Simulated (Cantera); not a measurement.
Input: 1 mol SiC, 0.21 mol CO2, 310 mol N2, at 0.100 bar.

Method: chemical equilibrium by Gibbs-energy minimisation in Cantera with the NASA 1993 tables (ideal gas, pure condensed phases). Candidate condensed phases: C, Si, SiC, SiO2, Si2N2O, Si3N4; 34 gas species. Mutual solubility and eutectic melting of coexisting phases are not modelled. Kinetics and transport are ignored. All values below are at 1700 K.

Base state: N2 0.999, CO 0.00126, SiO 9.17e-5 (mole fractions); condensed: SiC(s) + Si3N4(s).

What changes in the equilibrium state with this change: pressure from 0.100 bar to 0.700 bar?


```json
[
 {"species": "N2", "before": "0.999", "after": "0.999"},
 {"species": "CO", "before": "0.00126", "after": "0.00135"},
 {"species": "SiO", "before": "9.17e-5", "after": "7.30e-6"},
 {"species": "SiC(s), mol", "before": "0.818", "after": "0.792"},
 {"species": "Si3N4(s), mol", "before": "0.0510", "after": "0.0685"}
]
```

What changes in the equilibrium state with this change: pressure from 0.100 bar to 3.10 mbar?


| species | before | after |
|---|---|---|
| N2 | 0.999 | 0.999 |
| CO | 0.00126 | 0.00103 |
| SiO | 9.17e-5 | 0.000323 |
| Si | 4.24e-7 | 2.84e-5 |
| SiC(s), mol | 0.818 | 0.890 |
| Si3N4(s), mol | 0.0510 | 0 |
